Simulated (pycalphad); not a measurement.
Sn-Zn solution, phase liquid, at 750 K; mixing quantities and activities refer to the pure elements in the same phase at that temperature, stable or not.

Computed with pycalphad from the COST 507 light-alloy database (1999), at 1 atm. The database dates from 1999; later assessments differ in places, in temperatures and in the compounds included.

| x(Zn) | ΔH mix (kJ/mol) | ΔG mix (kJ/mol) | excess S (J/mol/K) | a(Sn) | a(Zn) |
|---|---|---|---|---|---|
| 0.02 | 0.16 | -0.51 | 0.08 | 0.980 | 0.0432 |
| 0.05 | 0.40 | -1.00 | 0.22 | 0.952 | 0.102 |
| 0.1 | 0.80 | -1.58 | 0.47 | 0.908 | 0.189 |
| 0.2 | 1.55 | -2.33 | 1.01 | 0.822 | 0.338 |
| 0.3 | ? | ? | 1.55 | ? | ? |
| 0.4 | 2.80 | -2.90 | 2.00 | 0.651 | 0.595 |
| 0.5 | 3.19 | -2.86 | 2.30 | 0.571 | 0.700 |
| 0.6 | 3.34 | -2.66 | 2.40 | 0.499 | 0.782 |
| 0.7 | 3.19 | -2.31 | 2.25 | 0.436 | 0.841 |
| 0.8 | 2.65 | -1.84 | 1.82 | 0.375 | 0.884 |
| 0.9 | 1.62 | -1.22 | 1.08 | 0.280 | 0.927 |
| 0.95 | ? | ? | 0.58 | ? | ? |
| 0.98 | 0.38 | -0.42 | 0.24 | 0.0888 | 0.981 |

### Question
Some entries are withheld; supply them.

### Answer

- 0.3, ΔH mix (kJ/mol): 2.23
- 0.3, ΔG mix (kJ/mol): -2.74
- 0.3, a(Sn): 0.737
- 0.3, a(Zn): 0.473
- 0.95, ΔH mix (kJ/mol): 0.89
- 0.95, ΔG mix (kJ/mol): -0.78
- 0.95, a(Sn): 0.184
- 0.95, a(Zn): 0.958
